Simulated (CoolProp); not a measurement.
The fluid at 432.11 K and 0.436 MPa is throttled through a valve to 0.141 MPa with no heat exchange. The same conditions are run with several fluids, on thermodynamics alone (safety and materials aside).

Computed with CoolProp (reference Helmholtz-energy equation of state of each fluid (n-perfluoropentane: Gao 2022; chlorine: Thol 2021; c-C4F8 (RC318): Platzer 1990; diethyl ether: Thol 2014; R125: Lemmon 2005)). The equations of Platzer and Polt are older, rougher fits.

### Question
Rank n-perfluoropentane, chlorine, c-C4F8 (RC318), diethyl ether, R125 by temperature change (K), highest first.

### Answer
R125 (-1.4), c-C4F8 (RC318) (-1.7), n-perfluoropentane (-2.2), diethyl ether (-3.2), chlorine (-3.6)

| fluid | final density (kg/m³) |
|---|---|
| n-perfluoropentane | 11.6 |
| chlorine | 2.82 |
| c-C4F8 (RC318) | 7.97 |
| diethyl ether | 2.98 |
| R125 | 4.75 |
